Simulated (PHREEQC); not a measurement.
Part of a PHREEQC output (ion-association model, phreeqc.dat) (species under 1e-09 mol/kgw left out):

```
Initial solution 1.

-----------------------------Solution composition------------------------------

	Elements           Molality       Moles

	B                 1.560e-02   1.560e-02
	C(4)              5.171e-03   5.171e-03  Equilibrium with CO2(g)
	Cl                1.300e-01   1.300e-01
	K                 3.600e-03   3.600e-03
	Na                1.378e-01   1.378e-01
	P                 3.600e-03   3.600e-03

----------------------------Description of solution----------------------------

                                       pH  =   7.336      Charge balance
                                       pe  =   4.000
    Specific Conductance (µS/cm,  20°C)  = 12621
                        Density (g/cm³)  =   1.00471
                               Volume (L)  =   1.00481
                        Activity of water  =   0.995
                 Ionic strength (mol/kgw)  =   1.435e-01
                       Mass of water (kg)  =   1.000e+00
                 Total alkalinity (eq/kg)  =   7.800e-03
                       Total CO2 (mol/kg)  =   5.171e-03
                       Temperature (°C)  =  20.00
                  Electrical balance (eq)  =  -5.729e-17
 Percent error, 100*(Cat-|An|)/(Cat+|An|)  =  -0.00
                               Iterations  =  12
                                  Total H  = 1.110682e+02
                                  Total O  = 5.558255e+01

----------------------------Distribution of species----------------------------

                                               Log       Log       Log    mole V
   Species          Molality    Activity  Molality  Activity     Gamma  cm³/mol

   OH-             2.010e-07   1.478e-07    -6.697    -6.830    -0.134     -3.86
   H+              5.677e-08   4.609e-08    -7.246    -7.336    -0.090      0.00
   H2O             5.551e+01   9.950e-01     1.744    -0.002     0.000     18.05
B             1.560e-02
   H3BO3           1.536e-02   1.588e-02    -1.814    -1.799     0.014     38.83
   H2BO3-          2.366e-04   1.807e-04    -3.626    -3.743    -0.117     (0)
C(4)          5.171e-03
   HCO3-           4.570e-03   3.509e-03    -2.340    -2.455    -0.115     24.94
   CO2             3.789e-04   3.916e-04    -3.421    -3.407     0.014     34.19
   NaHCO3          2.069e-04   2.139e-04    -3.684    -3.670     0.014      1.80
   CO3-2           9.221e-06   3.206e-06    -5.035    -5.494    -0.459     -4.38
   NaCO3-          6.371e-06   4.865e-06    -5.196    -5.313    -0.117     -0.57
   (CO2)2          2.298e-09   2.375e-09    -8.639    -8.624     0.014     68.37
Cl            1.300e-01
   Cl-             1.300e-01   9.645e-02    -0.886    -1.016    -0.130     18.22
K             3.600e-03
   K+              3.594e-03   2.656e-03    -2.444    -2.576    -0.131      9.11
   KHPO4-          5.726e-06   4.397e-06    -5.242    -5.357    -0.115     38.95
Na            1.378e-01
   Na+             1.374e-01   1.053e-01    -0.862    -0.978    -0.115     -1.28
   NaHPO4-         2.271e-04   1.744e-04    -3.644    -3.759    -0.115     43.22
   NaHCO3          2.069e-04   2.139e-04    -3.684    -3.670     0.014      1.80
   NaCO3-          6.371e-06   4.865e-06    -5.196    -5.313    -0.117     -0.57
P             3.600e-03
   HPO4-2          2.522e-03   8.491e-04    -2.598    -3.071    -0.473      8.11
   H2PO4-          8.447e-04   6.486e-04    -3.073    -3.188    -0.115     33.78
   NaHPO4-         2.271e-04   1.744e-04    -3.644    -3.759    -0.115     43.22
   KHPO4-          5.726e-06   4.397e-06    -5.242    -5.357    -0.115     38.95
   PO4-3           1.065e-07   7.503e-09    -6.973    -8.125    -1.152    -20.13
   H3PO4           4.008e-09   4.143e-09    -8.397    -8.383     0.014     47.12

------------------------------Saturation indices-------------------------------

  Phase               SI** log IAP   log K(293 K,   1 atm)

  CO2(g)           -2.00     -3.41   -1.41  CO2	 Pressure   0.0 atm, phi 1.000
  H2(g)           -22.71    -25.80   -3.09  H2
  H2O(g)           -1.64     -0.00    1.63  H2O
  Halite           -3.56     -1.99    1.57  NaCl
  O2(g)           -39.57    -42.42   -2.85  O2
  Sylvite          -4.47     -3.59    0.87  KCl

**For a gas, SI = log10(fugacity). Fugacity = pressure * phi / 1 atm.
  For ideal gases, phi = 1.
```

Problem. What share of the B does its main species hold, and what mean charge does dissolved B carry?

Solution. H3BO3 holds 98 % of the B; over all its species the charge per B is -0.02.

Precipitation was switched off in this run. Rows of some solids may be left out of the saturation table. The pe isn't typed and stays at its default of 4, so the indices of metals, sulfur and redox gases mean little.
